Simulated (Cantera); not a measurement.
Gas activation for diamond growth

A perfectly stirred reactor is fed with 1.72 % CH4, 95.5 % H2, 2.77 % CO2, at 2670 Pa; it is held at 2250 K, and followed from long to short residence time.

Detailed kinetics in Cantera: GRI-Mech 3.0 (53 species, 325 reactions). Radical loss at walls, strong at low pressure, is not modelled.

```
τ (s)      x CH4   x H2     x CO2    x C2H6    x CO  x H2O2   x CH2O
------  --------  -----  --------  --------  ------  ------  -------
1.1     0.000135  0.915   9.96e-5  3.27e-10  0.0419  <1e-12  2.85e-8
0.59    0.000253  0.918  0.000117   1.06e-9  0.0410  <1e-12  4.84e-8
0.32    0.000438  0.919  0.000149   2.90e-9  0.0395  <1e-12  7.96e-8
0.17    0.000734  0.920  0.000210   7.38e-9  0.0373  <1e-12  1.30e-7
0.094    0.00115  0.921  0.000315   1.65e-8  0.0348  <1e-12  2.01e-7
0.051    0.00179  0.921  0.000521   3.59e-8  0.0321  <1e-12  3.00e-7
0.027    0.00280  0.922  0.000953   7.76e-8  0.0295  <1e-12  4.30e-7
0.015    0.00417  0.923   0.00175   1.52e-7  0.0274  <1e-12  5.71e-7
0.0080   0.00622  0.924   0.00340   2.88e-7  0.0249  <1e-12  7.30e-7
0.0043   0.00883  0.928   0.00645   4.76e-7  0.0214  <1e-12  8.69e-7
0.0023    0.0117  0.933    0.0115   6.29e-7  0.0161  <1e-12  9.36e-7
```
x: mole fraction; the columns are a selection and need not sum to one.
